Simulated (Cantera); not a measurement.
A closed system holds: 1 mol Ti(NMe₂)₄, a varied amount of H₂O, held at 1098.15 K and 13.3 mbar.

These are equilibrium values from Cantera (NASA tables, ideal gas, pure condensed phases), not measurements of a reactor. Candidate condensed phases: C, C₆H₆, C₇H₈, C₈H₁₈, H₂O, Ti, TiC, TiN, TiO, TiO₂, Ti₂O₃, Ti₃O₅, Ti₄O₇; 139 gas species. The feed counts by its element totals alone. The numbers say what is thermodynamically allowed, not how fast it happens.

Task: At 11 mol H₂O, list the 5 most abundant gas species with their mole fractions, and the condensed phases.

Result: H₂ 0.674, CO 0.235, N₂ 0.0606, H₂O 0.0225, CO₂ 0.00778. Condensed: TiO₂(rutile).
